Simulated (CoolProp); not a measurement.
A simple Rankine cycle with R1234ze(E): condensing at 312.15 K, boiler at 2.7 MPa, turbine inlet 369.4 K, turbine efficiency 0.65, pump efficiency 0.8, no recuperator. Each further row changes one setting.

Computed with CoolProp (reference Helmholtz-energy equation of state, Thol 2016).

```csv
case,thermal efficiency (%),net work (kJ/kg),heat in (kJ/kg),turbine exit temperature (K),volume ratio over the turbine
as stated,7.1,12.6,177,320.2,4.66
turbine inlet 389.4 K,7.4,?,?,?,?
condensing temperature 304.15 K,8.1,15.2,188,314.5,?
boiler pressure 1.89 MPa,5.8,11.4,197,341.4,2.75
turbine efficiency 0.55,5.8,?,177,322.4,?
```

**Question.** Some entries are withheld; supply them.

**Answer.** 
- turbine inlet 389.4 K, net work (kJ/kg): 15.5
- turbine inlet 389.4 K, heat in (kJ/kg): 208
- turbine inlet 389.4 K, turbine exit temperature (K): 348.3
- turbine inlet 389.4 K, volume ratio over the turbine: 4.14
- condensing temperature 304.15 K, volume ratio over the turbine: 5.90
- turbine efficiency 0.55, net work (kJ/kg): 10.3
- turbine efficiency 0.55, volume ratio over the turbine: 4.71
